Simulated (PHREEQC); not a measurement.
Predominance of Cu at 25 °C: total Cu 0.002 mol/kgw, in an inert sodium salt; pH is set by adding NaOH or an inert acid, and the ionic strength runs from 0.018 to 0.60 mol/kgw over the map. No CO2 enters from the air. The second axis is log10 of total S(6) in mol/kgw; Cu is present as Cu(2), under 0.21 atm of O2. The run lets Tenorite, Brochantite, Antlerite, Chalcanthite precipitate or redissolve, and no other solid.  Each point names the form that holds most of the Cu.

Equilibrium calculation in PHREEQC: ion-association model, wateq4f.dat.

### Question
At log total S(6) = -2.98, how does the predominant form change with pH (grid from 4 to 13, step 0.56)?

### Answer
Cu+2 at pH 4 to 5.12; Brochantite (solid) at pH 5.69; Tenorite (solid) at pH 6.25 to 13.

### Question
At log total S(6) = -0.9, how does the predominant form change with pH (grid from 4 to 13, step 0.56)?

### Answer
Cu+2 at pH 4 to 5.12; Brochantite (solid) at pH 5.69 to 6.25; Tenorite (solid) at pH 6.81 to 13.

Phases and species missing from the database can't appear, and slow reactions may keep a real system off this map.
